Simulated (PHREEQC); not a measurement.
Part of a PHREEQC output (ion-association model, phreeqc.dat) (species under 1e-09 mol/kgw left out):

```
Initial solution 1.

-----------------------------Solution composition------------------------------

	Elements           Molality       Moles

	K                 1.980e-01   1.980e-01
	N(-3)             2.200e-02   2.200e-02
	Na                2.200e-02   2.200e-02
	P                 6.600e-02   6.600e-02
	Si                1.100e-02   1.100e-02

----------------------------Description of solution----------------------------

                                       pH  =  10.999      Charge balance
                                       pe  =   4.000
    Specific Conductance (µS/cm,  80°C)  = 53176
                        Density (g/cm³)  =   0.98586
                               Volume (L)  =   1.03123
                        Activity of water  =   0.994
                 Ionic strength (mol/kgw)  =   3.522e-01
                       Mass of water (kg)  =   1.000e+00
                 Total alkalinity (eq/kg)  =   1.760e-01
                       Temperature (°C)  =  80.00
                  Electrical balance (eq)  =   2.220e-16
 Percent error, 100*(Cat-|An|)/(Cat+|An|)  =   0.00
                               Iterations  =  12
                                  Total H  = 1.111813e+02
                                  Total O  = 5.585467e+01

----------------------------Distribution of species----------------------------

                                               Log       Log       Log    mole V
   Species          Molality    Activity  Molality  Activity     Gamma  cm³/mol

   OH-             4.045e-02   2.558e-02    -1.393    -1.592    -0.199     -3.37
   H2O             5.551e+01   9.939e-01     1.744    -0.003     0.000     18.54
K             1.980e-01
   K+              1.958e-01   1.253e-01    -0.708    -0.902    -0.194     10.52
   KHPO4-          2.182e-03   1.500e-03    -2.661    -2.824    -0.163     36.90
N(-3)         2.200e-02
   NH3             2.197e-02   2.383e-02    -1.658    -1.623     0.035     24.35
   NH4+            2.716e-05   1.615e-05    -4.566    -4.792    -0.226     18.45
Na            2.200e-02
   Na+             2.174e-02   1.513e-02    -1.663    -1.820    -0.157      0.71
   NaHPO4-         2.633e-04   1.811e-04    -3.580    -3.742    -0.163     76.76
P             6.600e-02
   PO4-3           3.439e-02   6.988e-04    -1.464    -3.156    -1.692    -23.48
   HPO4-2          2.916e-02   6.139e-03    -1.535    -2.212    -0.677      6.33
   KHPO4-          2.182e-03   1.500e-03    -2.661    -2.824    -0.163     36.90
   NaHPO4-         2.633e-04   1.811e-04    -3.580    -3.742    -0.163     76.76
   H2PO4-          1.110e-06   7.635e-07    -5.955    -6.117    -0.163     32.94
Si            1.100e-02
   H3SiO4-         8.641e-03   5.604e-03    -2.063    -2.251    -0.188     28.26
   H2SiO4-2        2.271e-03   5.076e-04    -2.644    -3.294    -0.651     (0)
   H4SiO4          8.851e-05   9.598e-05    -4.053    -4.018     0.035     49.37

------------------------------Saturation indices-------------------------------

  Phase               SI** log IAP   log K(353 K,   1 atm)

  Chalcedony       -1.00     -4.01   -3.01  SiO2
  H2(g)           -30.22    -33.35   -3.13  H2
  H2O(g)           -0.34     -0.00    0.33  H2O
  NH3(g)           -2.48     -1.62    0.86  NH3
  O2(g)            -7.60    -10.70   -3.11  O2
  Quartz           -0.72     -4.01   -3.30  SiO2
  SiO2(a)          -1.68     -4.01   -2.33  SiO2

**For a gas, SI = log10(fugacity). Fugacity = pressure * phi / 1 atm.
  For ideal gases, phi = 1.
```

**Question.** What share of the K does its main species hold, and what mean charge does dissolved K carry?

**Answer.** K+ holds 99 % of the K; over all its species the charge per K is 0.98.

Precipitation was switched off in this run. Species that the database lacks are ignored. Away from 25 °C the constants follow the database's enthalpies or fits; those with neither stay at their 25 °C values. Rows of some solids may be left out of the saturation table. The pe isn't typed and stays at its default of 4, so the indices of metals, sulfur and redox gases mean little. The printed conductance leaves out ions that have no diffusion coefficient in the database. Solids whose constants lack an enthalpy keep their 25 °C log K in the table.
